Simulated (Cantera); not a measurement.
Feed: 1 mol C2F6, 0.015 mol CH4, held at 2273.15 K and 8.25 Torr.

Equilibrium computed with Cantera from the NASA thermochemical tables; the gas is ideal and each condensed phase is pure. Candidate condensed phases: C, C6H6, C7H8, C8H18; 95 gas species. The feed counts by its element totals alone. The tables' values for C2F4 are old estimates; treat these amounts as uncertain. Gases not in the tables: C2F6 and larger saturated fluorocarbons. The numbers say what is thermodynamically allowed, not how fast it happens.

Base state: CF2 0.418, CF4 0.294, F 0.242, HF 0.0234, CF3 0.0181, CF 0.00365, C2F2 1.55e-5, C2F4 1.30e-5 (mole fractions); condensed: C(graphite).

Task: What changes in the equilibrium state with this change: C2F6 replaced by CF4?

Result: 
```json
[
 {"species": "F", "before": "0.242", "after": "0.375"},
 {"species": "CF4", "before": "0.294", "after": "0.361"},
 {"species": "CF2", "before": "0.418", "after": "0.214"},
 {"species": "HF", "before": "0.0234", "after": "0.0349"},
 {"species": "CF3", "before": "0.0181", "after": "0.0143"},
 {"species": "C2F2", "before": "1.55e-5", "after": "1.69e-6"},
 {"species": "C2F4", "before": "1.30e-5", "after": "3.38e-6"},
 {"species": "C(graphite), mol", "before": "0.130", "after": "0"}
]
```

Task: What changes in the equilibrium state with this change: pressure from 8.25 Torr to 0.0105 Torr?

Result: 
```
species            before     after
----------------  -------  --------
F                   0.242     0.966
CF                0.00365    0.0146
HF                 0.0234    0.0100
CF2                 0.418   0.00846
CF4                 0.294   1.53e-7
CF3                0.0181   1.86e-6
C2F4              1.30e-5     <1e-9
C                 4.89e-7  0.000384
C(graphite), mol    0.130      1.86
```

Task: What changes in the equilibrium state with this change: CH4 from 0.015 to 0.19 mol?

Result: 
```csv
species,before,after
CF2,0.418,0.335
HF,0.0234,0.244
F,0.242,0.217
CF4,0.294,0.188
CF3,0.0181,0.0130
C2F4,1.30e-5,8.30e-6
C2F2,1.55e-5,1.24e-5
"C(graphite), mol",0.130,0.509
```
